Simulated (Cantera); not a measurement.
Input (Python, Cantera) and output of one run.

```python
import numpy as np
import cantera as ct

gas_names = """
    O2 H2O
""".split()
cond_names = """
    Fe(a) FeO(s) Fe(OH)2(s) Fe(OH)3(s) Fe2O3(s) Fe3O4(s)
""".split()


def load(file, names, dense=False):
    # The tables refer to 1 bar. Condensed volumes are neglected.
    table = {s.name: s for s in ct.Species.list_from_file(file)}
    out = []
    for n in names:
        d = dict(table[n].input_data)
        d["thermo"] = dict(d["thermo"], **{"reference-pressure": 1e5})
        if dense:
            d["equation-of-state"] = {"model": "constant-volume", "density": "1e6 g/cm^3"}
        out.append(ct.Species.from_dict(d))
    return out


species = {s.name: s for s in load("nasa_gas.yaml", gas_names) + load("nasa_condensed.yaml", cond_names)}
T = 925
g = {n: (s.thermo.h(T) - T * s.thermo.s(T)) / (ct.gas_constant * T * np.log(10)) for n, s in species.items()}
valid = cond_names  # the entries whose range holds T


def stable(la, lb):
    # potentials (over RT ln 10) of the two non-metals from log10 p(O2) and log10 p(H2O) in bar
    mu = {}
    mu["O"] = (g["O2"] + la) / 2
    mu["H"] = (g["H2O"] + lb - 1 * mu["O"]) / 2
    cost = {}
    for n in valid:
        c = species[n].composition
        cost[n] = (g[n] - sum(c.get(e, 0) * m for e, m in mu.items())) / c["Fe"]
    return min(cost, key=cost.get)


results = []
for lb in [0, -1.9, -3.8, -5.8, -7.7, -9.6, -11.5, -13.4, -15.3, -17.2, -19.2, -21.1, -23]:
    row = [stable(la, lb) for la in [-21, -19.5, -18.1, -16.6, -15.1, -13.7, -12.2, -10.7, -9.3, -7.8, -6.3, -4.9, -3.4, -1.9, -0.5, 1]]
    results.append(row)
    print(f"{lb:6.1f}  " + " ".join(f"{valid.index(n):x}" for n in row))
print("key: " + ", ".join(f"{i:x} {n}" for i, n in enumerate(valid)))
```

Output:

```
   0.0  1 5 5 5 5 5 4 4 4 4 4 4 4 4 4 4
  -1.9  1 5 5 5 5 5 4 4 4 4 4 4 4 4 4 4
  -3.8  1 5 5 5 5 5 4 4 4 4 4 4 4 4 4 4
  -5.8  1 5 5 5 5 5 4 4 4 4 4 4 4 4 4 4
  -7.7  1 5 5 5 5 5 4 4 4 4 4 4 4 4 4 4
  -9.6  1 5 5 5 5 5 4 4 4 4 4 4 4 4 4 4
 -11.5  1 5 5 5 5 5 4 4 4 4 4 4 4 4 4 4
 -13.4  1 5 5 5 5 5 4 4 4 4 4 4 4 4 4 4
 -15.3  1 5 5 5 5 5 4 4 4 4 4 4 4 4 4 4
 -17.2  1 5 5 5 5 5 4 4 4 4 4 4 4 4 4 4
 -19.2  1 5 5 5 5 5 4 4 4 4 4 4 4 4 4 4
 -21.1  1 5 5 5 5 5 4 4 4 4 4 4 4 4 4 4
 -23.0  1 5 5 5 5 5 4 4 4 4 4 4 4 4 4 4
key: 0 Fe(a), 1 FeO(s), 2 Fe(OH)2(s), 3 Fe(OH)3(s), 4 Fe2O3(s), 5 Fe3O4(s)
```

Source: NASA polynomial tables (part measured, part estimated), evaluated in Cantera. FeO: taken at fixed stoichiometry.
